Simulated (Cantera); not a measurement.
Feed: 1 mol Fe, 0.87 mol SO₂, a varied amount of H₂, equilibrated at 10.0 mbar.

Cantera equilibrium calculation (NASA polynomials, part measured and part estimated; ideal gas, pure solids and liquids). Candidate condensed phases: Fe, FeO, Fe(OH)₂, Fe(OH)₃, FeS, FeSO₄, FeS₂, Fe₂O₃, Fe₂(SO₄)₃, Fe₃O₄, H₂O, H₂SO₄, S; 22 gas species. Metal and sulfide melt together well below either melting point, which pure phases cannot show. Mutual solubility and eutectic melting of coexisting phases are not modelled. FeS: taken at fixed stoichiometry. Rates play no part.

Problem. What condenses at these points (T in K, n(H₂) in mol): (1500, 220); (1750, 100); (1400, 17); (1600, 84); (1700, 67)?

Solution. 
```json
[
 {"T (K)": "1500", "n(H₂) in mol": "220", "condensed phases": "Fe", "Fe condensed (%)": "99.7"},
 {"T (K)": "1750", "n(H₂) in mol": "100", "condensed phases": "Fe", "Fe condensed (%)": "86.0"},
 {"T (K)": "1400", "n(H₂) in mol": "17", "condensed phases": "Fe + FeS", "Fe condensed (%)": "100.0"},
 {"T (K)": "1600", "n(H₂) in mol": "84", "condensed phases": "Fe", "Fe condensed (%)": "99.1"},
 {"T (K)": "1700", "n(H₂) in mol": "67", "condensed phases": "Fe", "Fe condensed (%)": "95.8"}
]
```
